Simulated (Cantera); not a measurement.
Predominance diagram of Ti at 552 °C against the partial pressures of O2 and CO (log10, bar). Standard-state values (1 bar) from the NASA 1993 polynomials, evaluated with Cantera. Candidates: Ti(α), TiC(s), TiO(s), TiO2(rutile), Ti2O3(s), Ti3O5(s), Ti4O7(s). Only these pure phases compete in this equilibrium. TiC, TiO: taken at fixed stoichiometry. Not in the tables: Magnéli phases beyond Ti4O7, TiC-TiO solid solutions.

Problem. Which phase is stable at these pairs, and which metal-bearing vapour leads over it? (-26.3, -16.7); (-21.7, -25); (-17.2, -25); (1, -19.4); (-5.8, -11.1); (-44.5, -13.9); (-42.2, -11.1)

Solution. 
```json
[
 {"log p(O2)": "-26.3", "log p(CO)": "-16.7", "phase": "TiO2(rutile)", "chief vapour": "TiO2", "log p (bar)": "-29.8"},
 {"log p(O2)": "-21.7", "log p(CO)": "-25", "phase": "TiO2(rutile)", "chief vapour": "TiO2", "log p (bar)": "-29.8"},
 {"log p(O2)": "-17.2", "log p(CO)": "-25", "phase": "TiO2(rutile)", "chief vapour": "TiO2", "log p (bar)": "-29.8"},
 {"log p(O2)": "1", "log p(CO)": "-19.4", "phase": "TiO2(rutile)", "chief vapour": "TiO2", "log p (bar)": "-29.8"},
 {"log p(O2)": "-5.8", "log p(CO)": "-11.1", "phase": "TiO2(rutile)", "chief vapour": "TiO2", "log p (bar)": "-29.8"},
 {"log p(O2)": "-44.5", "log p(CO)": "-13.9", "phase": "TiC(s)", "chief vapour": "TiO", "log p (bar)": "-28.3"},
 {"log p(O2)": "-42.2", "log p(CO)": "-11.1", "phase": "TiC(s)", "chief vapour": "TiO", "log p (bar)": "-28.8"}
]
```
